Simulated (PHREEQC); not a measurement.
Part of a PHREEQC output (ion-association model, phreeqc.dat) (species under 1e-09 mol/kgw left out):

```
Initial solution 1.

-----------------------------Solution composition------------------------------

	Elements           Molality       Moles

	C(4)              1.348e-05   1.348e-05  Equilibrium with CO2(g)
	F                 5.640e-02   5.640e-02
	N(-3)             1.260e-02   1.260e-02
	Si                5.700e-03   5.700e-03

----------------------------Description of solution----------------------------

                                       pH  =   2.513      Charge balance
                                       pe  =   4.000
    Specific Conductance (µS/cm,  25°C)  = 2161
                        Density (g/cm³)  =   0.99783
                               Volume (L)  =   1.00366
                        Activity of water  =   0.999
                 Ionic strength (mol/kgw)  =   2.176e-02
                       Mass of water (kg)  =   1.000e+00
                 Total alkalinity (eq/kg)  =  -4.380e-02
                       Total CO2 (mol/kg)  =   1.348e-05
                       Temperature (°C)  =  25.00
                  Electrical balance (eq)  =  -1.328e-12
 Percent error, 100*(Cat-|An|)/(Cat+|An|)  =  -0.00
                               Iterations  =   8
                                  Total H  = 1.110838e+02
                                  Total O  = 5.550624e+01

----------------------------Distribution of species----------------------------

                                               Log       Log       Log    mole V
   Species          Molality    Activity  Molality  Activity     Gamma  cm³/mol

   H+              3.460e-03   3.067e-03    -2.461    -2.513    -0.052      0.00
   H2O             5.551e+01   9.993e-01     1.744    -0.000     0.000     18.07
C(4)          1.348e-05
   CO2             1.348e-05   1.355e-05    -4.870    -4.868     0.002     34.43
   HCO3-           2.252e-09   1.963e-09    -8.647    -8.707    -0.060     24.84
F             5.640e-02
   HF              1.725e-02   1.734e-02    -1.763    -1.761     0.002     12.50
   SiF6-2          5.700e-03   3.263e-03    -2.244    -2.486    -0.242     43.01
   F-              4.371e-03   3.769e-03    -2.359    -2.424    -0.064     -1.21
   HF2-            2.894e-04   2.507e-04    -3.539    -3.601    -0.062     22.17
N(-3)         1.260e-02
   NH4+            1.260e-02   1.080e-02    -1.900    -1.967    -0.067     18.06
   NH3             1.996e-09   2.006e-09    -8.700    -8.698     0.002     24.42
Si            5.700e-03
   SiF6-2          5.700e-03   3.263e-03    -2.244    -2.486    -0.242     43.01
   H4SiO4          8.430e-09   8.472e-09    -8.074    -8.072     0.002     52.08

------------------------------Saturation indices-------------------------------

  Phase               SI** log IAP   log K(298 K,   1 atm)

  Chalcedony       -4.52     -8.07   -3.55  SiO2
  CO2(g)           -3.40     -4.87   -1.47  CO2	 Pressure   0.0 atm, phi 1.000
  H2(g)           -13.08    -16.18   -3.10  H2
  H2O(g)           -1.50     -0.00    1.50  H2O
  NH3(g)          -10.49     -8.70    1.80  NH3
  O2(g)           -57.14    -60.03   -2.89  O2
  Quartz           -4.09     -8.07   -3.98  SiO2
  SiO2(a)          -5.36     -8.07   -2.71  SiO2

**For a gas, SI = log10(fugacity). Fugacity = pressure * phi / 1 atm.
  For ideal gases, phi = 1.
```

What share of the F does its main species hold, and what mean charge does dissolved F carry?

SiF6-2 holds 61 % of the F; over all its species the charge per F is -0.28.

This is a speciation only: nothing precipitates in the calculation. Species that the database lacks are ignored. SiF6-2 is the database's only silicon fluoride. Rows of some solids may be left out of the saturation table. The pe isn't typed and stays at its default of 4, so the indices of metals, sulfur and redox gases mean little. The printed conductance leaves out ions that have no diffusion coefficient in the database.
